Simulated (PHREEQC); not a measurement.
Part of a PHREEQC output (ion-association model, wateq4f.dat) (species under 1e-09 mol/kgw left out):

```
Initial solution 1.

-----------------------------Solution composition------------------------------

	Elements           Molality       Moles

	Cl                6.700e-04   6.700e-04
	K                 3.497e-02   3.497e-02
	P                 3.300e-02   3.300e-02

----------------------------Description of solution----------------------------

                                       pH  =   5.601      Charge balance
                                       pe  =   4.000
                        Activity of water  =   0.999
                 Ionic strength (mol/kgw)  =   3.620e-02
                       Mass of water (kg)  =   1.000e+00
                 Total alkalinity (eq/kg)  =   1.300e-03
                       Temperature (°C)  =  20.00
                  Electrical balance (eq)  =  -7.511e-12
 Percent error, 100*(Cat-|An|)/(Cat+|An|)  =  -0.00
                               Iterations  =   8
                                  Total H  = 1.110771e+02
                                  Total O  = 5.563822e+01

----------------------------Distribution of species----------------------------

                                               Log       Log       Log    mole V
   Species          Molality    Activity  Molality  Activity     Gamma  cm³/mol

   H+              2.891e-06   2.509e-06    -5.539    -5.601    -0.062      0.00
   OH-             3.242e-09   2.703e-09    -8.489    -8.568    -0.079     (0)
   H2O             5.551e+01   9.988e-01     1.744    -0.001     0.000     18.05
Cl            6.700e-04
   Cl-             6.700e-04   5.593e-04    -3.174    -3.252    -0.078     (0)
K             3.497e-02
   K+              3.493e-02   2.915e-02    -1.457    -1.535    -0.078     (0)
   KHPO4-          4.332e-05   3.670e-05    -4.363    -4.435    -0.072     (0)
P             3.300e-02
   H2PO4-          3.168e-02   2.684e-02    -1.499    -1.571    -0.072     (0)
   HPO4-2          1.269e-03   6.456e-04    -2.897    -3.190    -0.293     (0)
   KHPO4-          4.332e-05   3.670e-05    -4.363    -4.435    -0.072     (0)
   H3PO4           9.252e-06   9.330e-06    -5.034    -5.030     0.004     (0)

------------------------------Saturation indices-------------------------------

  Phase               SI** log IAP   log K(293 K,   1 atm)

  H2(g)           -19.20    -22.33   -3.13  H2
  H2O(g)           -1.64     -0.00    1.64  H2O
  O2(g)           -46.51    -49.36   -2.85  O2

**For a gas, SI = log10(fugacity). Fugacity = pressure * phi / 1 atm.
  For ideal gases, phi = 1.
```

Task: What share of the P does its main species hold, and what mean charge does dissolved P carry?

Result: H2PO4- holds 96 % of the P; over all its species the charge per P is -1.04.

This is a speciation only: nothing precipitates in the calculation. H3PO4, which wateq4f.dat lacks, is added to it with the constant of phreeqc.dat. Rows of some solids may be left out of the saturation table. The pe isn't typed and stays at its default of 4, so the indices of metals, sulfur and redox gases mean little.
